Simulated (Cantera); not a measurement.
A perfectly stirred reactor is fed with 2.92 % C2H6, 27.4 % O2, 69.7 % N2, equivalence ratio 0.37, at 1000000 Pa; it is adiabatic with a 450 K inlet, and is followed from long to short residence time, starting on the burning branch (τ in s: 0.028, 0.013, 0.0057, 0.0025, 0.0011, 0.00051, 0.00023, 0.0001, 4.6e-05).

Cantera simulation using GRI-Mech 3.0 (53 species, 325 reactions); the numbers are that mechanism's predictions, not measurements.

One state of this run: T (K) = 1616; x C2H6 = 5.85e-6; x O2 = 0.170; x H2O = 0.0859; x CH2CO = 1.31e-5; x O = 2.03e-5; x CH2O = 1.47e-6. x: mole fraction; the columns are a selection and need not sum to one.

### Question
Which value of τ (s) does it belong to?
(A) 0.013
(B) 0.0011
(C) 0.0025
(D) 0.00023

### Answer
A, 0.013
